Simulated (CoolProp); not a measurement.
A single-stage vapour-compression cycle with R1234yf: evaporating at 224.15 K (dew point), condensing at 290.15 K (bubble point), superheat 2 K, subcooling 8 K, compressor efficiency 0.8, no pressure losses. Each further row changes one setting.

Computed with CoolProp (reference Helmholtz-energy equation of state, Lemmon 2022).

```csv
case,cooling COP,pressure ratio,discharge temperature (K),refrigerating effect (kJ/kg),volumetric capacity (kJ/m³)
as stated,2.08,13.8,305.6,120,293
evaporating temperature 229.15 K,2.36,10.6,303.4,123,384
condensing temperature 285.15 K,2.33,11.9,300.5,127,309
subcooling 13 K,2.19,13.8,305.6,127,309
superheat 12 K,2.11,13.8,316.1,128,297
compressor efficiency 0.7,1.82,13.8,313.8,120,293
```
